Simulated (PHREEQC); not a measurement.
KOH is added in steps, without added water, to 1 kg of water holding 5.8 mmol/kgw HF, 15 mmol/kgw NH4F and 0.033 mmol/kgw (NH4)2SiF6, at 25 °C. O2 is buffered at 0.21 atm. The system is closed to CO2. Nothing may precipitate in this run.

Base run: PHREEQC, ion-association model, wateq4f.dat. Each further column changes one thing. The table gives pH.

```tsv
KOH added (mol)	base	temperature from 25 to 90 °C	temperature from 25 to 50 °C	0.015 mol/kgw NH3 added	solids may form
0	3.59	4.11	3.78	8.94	3.59
0.00385	4.15	4.66	4.34	9.18	4.15
0.00715	8.25	6.64	7.55	9.37	8.25
0.011	9.01	7.40	8.31	9.60	9.01
0.01485	9.46	7.85	8.76	9.89	9.46
0.01815	9.92	8.31	9.21	10.25	9.92
0.022	11.03	9.45	10.31	11.10	11.03
```

SiF6-2 is the database's only silicon fluoride. At this temperature some constants are extrapolated from 25 °C, and those without enthalpy data are left unchanged. Solids allowed in the column 'solids may form': SiO2(a).
